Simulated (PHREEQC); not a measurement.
2.7 g of hydrous ferric oxide (600 m²/g; 0.2 weak and 0.005 strong sites per Fe, Dzombak-Morel constants, diffuse double layer) in 1 kg of water with 0.01 mol/kgw of an inert sodium salt and 9.3e-05 mol CdCl2, at 25 °C; the pH is set by adding NaOH or the inert anion's acid. Oxygen is held at 0.21 atm. CO2 from the air is kept out. No solid was allowed to form.

The series has 13 steps of pH, from 3 to 11.

Model: ion-association model, wateq4f.dat, run in PHREEQC.

Problem. Near which pH is half of the Cd sorbed, and on which side is more sorbed?

Solution. Near pH 5.8, with more sorbed at higher pH.

Species that the database lacks are ignored. The oxide is taken as insoluble; below pH 4 it would dissolve.
